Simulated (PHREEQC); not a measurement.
H2SO4 is added in steps, without added water, to 1 kg of water holding 74 mmol/kgw Na2HAsO4, 0.21 mmol/kgw H3PO4 and 110 mmol/kgw NaCl, at 33 °C. Oxygen is held at 0.21 atm. CO2 from the air is kept out. Precipitation was switched off in this run.

Base run: PHREEQC, ion-association model, wateq4f.dat. Each further column changes one thing. The table gives HAsO4-2 (mol/kgw).

```csv
H2SO4 added (mol),base,diluted 100-fold with water,0.015 mol/kgw NH4Br added,0.0015 mol/kgw KHCO3 added,solids may form
0,0.0727,0.000723,0.0716,0.0726,0.0727
0.0075,0.0586,3.00e-9,0.0584,0.0587,0.0586
0.01875,0.0362,8.52e-10,0.0361,0.0365,0.0362
0.02625,0.0212,5.35e-10,0.0212,0.0218,0.0212
0.0375,0.000131,3.25e-10,0.000131,0.000559,0.000131
0.045,8.11e-6,2.52e-10,8.07e-6,9.23e-6,8.11e-6
0.05625,2.15e-6,1.84e-10,2.13e-6,2.31e-6,2.15e-6
0.06375,1.14e-6,1.54e-10,1.13e-6,1.22e-6,1.14e-6
0.075,5.24e-7,1.22e-10,5.15e-7,5.52e-7,5.24e-7
0.0825,3.37e-7,1.06e-10,3.31e-7,3.53e-7,3.37e-7
0.09375,1.90e-7,8.81e-11,1.86e-7,1.98e-7,1.90e-7
0.1013,1.37e-7,7.87e-11,1.34e-7,1.42e-7,1.37e-7
0.1125,8.86e-8,6.74e-11,8.68e-8,9.17e-8,8.86e-8
0.12,6.86e-8,6.13e-11,6.73e-8,7.08e-8,6.86e-8
```

H3PO4, which wateq4f.dat lacks, is added to it with the constant of phreeqc.dat. Solids allowed in the column 'solids may form': Halite, Mirabilite.
